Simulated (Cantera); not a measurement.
A freely propagating, adiabatic, planar premixed flame of 9.60 % CH3OH, 18.4 % O2, 72.0 % N2, equivalence ratio 0.78, unburnt at 575 K and 100000 Pa; mixture-averaged transport, grid criteria slope 0.08 and curve 0.16, no radiation.

Cantera simulation using GRI-Mech 3.0 (53 species, 325 reactions); the numbers are that mechanism's predictions, not measurements. GRI-Mech 3.0 was tuned for natural gas; its chemistry of methanol as a main component is partial and can be far from experiment. Burning velocities carry a grid error of a few per cent, more on coarse grids.

x: mole fraction of selected species; z is measured from the peak of heat release.

```csv
z (mm),T (K),u (m/s),x CH3OH,x O2,x H2O2,x NO,x C2H,x CH2CO
-1.09,575,0.811,0.0958,0.184,8.99e-7,<1e-8,<1e-8,<1e-8
-0.726,579,0.818,0.0955,0.183,7.70e-6,<1e-8,<1e-8,<1e-8
-0.545,591,0.837,0.0948,0.182,3.05e-5,<1e-8,<1e-8,<1e-8
-0.363,655,0.935,0.0910,0.176,0.000158,1.37e-8,<1e-8,3.00e-8
-0.182,951,1.39,0.0685,0.149,0.000751,1.54e-7,<1e-8,2.85e-7
-0.0908,1272,1.90,0.0382,0.119,0.00108,5.36e-7,<1e-8,7.34e-7
0,1633,2.49,0.00484,0.0847,0.000106,1.38e-6,<1e-8,1.38e-6
0.0908,1759,2.68,2.61e-5,0.0644,6.68e-7,2.39e-6,<1e-8,2.15e-7
0.182,1811,2.75,4.82e-8,0.0554,5.38e-7,3.54e-6,<1e-8,1.06e-8
0.363,1886,2.84,<1e-8,[?],[?],[?],<1e-8,<1e-8
0.726,1974,2.95,<1e-8,0.0449,[?],[?],<1e-8,<1e-8
1.45,2055,3.06,<1e-8,0.0420,1.91e-7,1.56e-5,<1e-8,<1e-8
2.91,2114,3.14,<1e-8,0.0400,1.34e-7,2.43e-5,<1e-8,<1e-8
```

### Question
Fill in the missing entries.

### Answer

- 0.363, x O2: 0.0489
- 0.363, x H2O2: 4.19e-7
- 0.363, x NO: 5.80e-6
- 0.726, x H2O2: 2.87e-7
- 0.726, x NO: 9.62e-6
